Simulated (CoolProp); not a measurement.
The fluid at 290.9 K and 0.255 MPa is throttled through a valve to 0.00944 MPa with no heat exchange. The same conditions are run with several fluids, on thermodynamics alone (safety and materials aside).

Values from CoolProp's reference Helmholtz-energy equation of state of each fluid (R134a: Tillner-Roth 1994; CF3OCH3 (HFE-143m): Akasaka 2012; normal hydrogen: Leachman 2009; oxygen: Schmidt 1985; CH3F (R41): Lemmon 2006).

Question: Rank R134a, CF3OCH3 (HFE-143m), normal hydrogen, oxygen, CH3F (R41) by temperature change (K), highest first.

Answer: normal hydrogen (+0.1), oxygen (-0.7), CH3F (R41) (-4.9), R134a (-6.1), CF3OCH3 (HFE-143m) (-6.8)

| fluid | final density (kg/m³) |
|---|---|
| R134a | 0.408 |
| CF3OCH3 (HFE-143m) | 0.401 |
| normal hydrogen | 0.00787 |
| oxygen | 0.125 |
| CH3F (R41) | 0.135 |
